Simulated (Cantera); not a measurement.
A Cantera script and its output.

```python
import numpy as np
import cantera as ct

gas = ct.Solution("gri30.yaml")
gas.TPX = 1175, 190000, {'C2H6': 0.0027, 'O2': 0.0094, 'N2': 1}
reactor = ct.IdealGasConstPressureReactor(gas, energy="off", clone=False)
net = ct.ReactorNet([reactor])
net.rtol, net.atol = 1e-08, 1e-18
show = ['C2H6', 'O2', 'H2', 'C2H4', 'CH4']
times = np.geomspace(2e-06, 80, 15)

steps = ct.SolutionArray(gas, extra=["t"])
rows = []
print(f"{'t/s':>10s}{'T/K':>9s}{'P/Pa':>11s}" + "".join(f"{s:>11s}" for s in show))
for t in times:
    while net.time < t:
        t_next = net.step()
        steps.append(gas.state, t=t_next)
    rows.append([np.interp(t, steps.t, y) for y in (steps.T, steps.P, *steps(*show).X.T)])
    print(f"{t:10.3e}{rows[-1][0]:9.1f}{rows[-1][1]:11.4g}" + "".join(f"{x:11.3e}" for x in rows[-1][2:]))
rate = np.gradient(steps.T, steps.t)
print("integrator steps:", len(steps.t))
if steps.T.max() > steps.T[0] + 200:
    print(f"time of steepest temperature rise: {steps.t[rate.argmax()]:.4e} s")
gas.TPX = 1175, 190000, {'C2H6': 0.0027, 'O2': 0.0094, 'N2': 1}
gas.equilibrate("TP")
print(f"equilibrium (TP): T = {gas.T:.1f} K  " + "  ".join(f"{s} {gas[s].X[0]:.3e}" for s in show))
```

Result:

```
       t/s      T/K       P/Pa       C2H6         O2         H2       C2H4        CH4
 2.000e-06   1175.0    1.9e+05  2.668e-03  9.288e-03  9.664e-13  1.152e-12  4.845e-12
 6.983e-06   1175.0    1.9e+05  2.668e-03  9.288e-03  1.279e-11  2.467e-11  5.885e-11
 2.438e-05   1175.0    1.9e+05  2.668e-03  9.288e-03  3.003e-10  6.616e-10  7.135e-10
 8.512e-05   1175.0    1.9e+05  2.668e-03  9.288e-03  1.071e-08  2.012e-08  8.549e-09
 2.972e-04   1175.0    1.9e+05  2.667e-03  9.287e-03  3.559e-07  6.053e-07  9.753e-08
 1.038e-03   1175.0    1.9e+05  2.638e-03  9.277e-03  1.667e-05  2.700e-05  8.460e-07
 3.623e-03   1175.0    1.9e+05  1.047e-03  8.472e-03  9.520e-04  1.228e-03  6.791e-05
 1.265e-02   1175.0    1.9e+05  1.196e-07  2.740e-03  9.888e-04  9.796e-07  1.018e-04
 4.416e-02   1175.0    1.9e+05  4.060e-26  1.505e-04  1.108e-04  9.932e-24  4.292e-15
 1.542e-01   1175.0    1.9e+05  3.608e-29  2.351e-05  6.982e-05  3.076e-26  5.867e-17
 5.384e-01   1175.0    1.9e+05  7.172e-31  3.958e-06  5.642e-05  2.342e-27  3.738e-18
 1.880e+00   1175.0    1.9e+05  7.210e-32  5.751e-07  5.384e-05  8.299e-28  6.940e-19
 6.563e+00   1175.0    1.9e+05  2.101e-32  1.012e-07  5.350e-05  5.998e-28  4.748e-19
 2.291e+01   1175.0    1.9e+05  9.744e-33  2.340e-08  5.345e-05  4.627e-28  3.636e-19
 8.000e+01   1175.0    1.9e+05  4.827e-33  6.091e-09  5.344e-05  3.628e-28  3.628e-19
integrator steps: 2971
equilibrium (TP): T = 1175.0 K  C2H6 5.039e-35  O2 6.611e-13  H2 5.329e-05  C2H4 2.416e-30  CH4 2.020e-18
```

Computed with Cantera and GRI-Mech 3.0 (53 species, 325 reactions).
